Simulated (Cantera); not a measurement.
Feed: 1 mol TiN, 3.1 mol Cl2, 13 mol H2, at 1600 K and 0.0323 Torr.

Equilibrium computed with Cantera from the NASA thermochemical tables; the gas is ideal and each condensed phase is pure. Candidate condensed phases: NH4Cl, Ti, TiCl2, TiCl3, TiCl4, TiN; 17 gas species. The tables' values for TiCl2 are old estimates; treat these amounts as uncertain. TiN: taken at fixed stoichiometry. Equilibrium is a limit: real reactors are often held back by kinetics, nucleation or transport.

Base state: H2 0.646, HCl 0.298, TiCl3 0.0182, N2 0.0156, TiCl2 0.0129, H 0.00667, Cl 0.00243, TiCl4 7.37e-5 (mole fractions); condensed: TiN(s).

Task: What changes in the equilibrium state with this change: pressure from 0.0323 Torr to 750 Torr?

Result: 
| species | before | after |
|---|---|---|
| H2 | 0.646 | 0.665 |
| HCl | 0.298 | 0.293 |
| TiCl3 | 0.0182 | 0.0175 |
| TiCl2 | 0.0129 | 8.38e-5 |
| TiCl4 | 7.37e-5 | 0.0105 |
| N2 | 0.0156 | 0.0140 |
| TiCl | 4.03e-5 | 1.77e-9 |
| Cl | 0.00243 | 1.54e-5 |
| H | 0.00667 | 4.43e-5 |
| TiN(s), mol | 0.492 | 0.551 |

Task: What changes in the equilibrium state with this change: temperature from 1600 K to 1573 K?

Result: 
| species | before | after |
|---|---|---|
| H2 | 0.646 | 0.646 |
| HCl | 0.298 | 0.304 |
| TiCl3 | 0.0182 | 0.0185 |
| TiCl2 | 0.0129 | 0.00987 |
| H | 0.00667 | 0.00498 |
| N2 | 0.0156 | 0.0142 |
| TiCl | 4.03e-5 | 2.06e-5 |
| Cl | 0.00243 | 0.00187 |
| TiCl4 | 7.37e-5 | 9.00e-5 |
| TiN(s), mol | 0.492 | 0.538 |
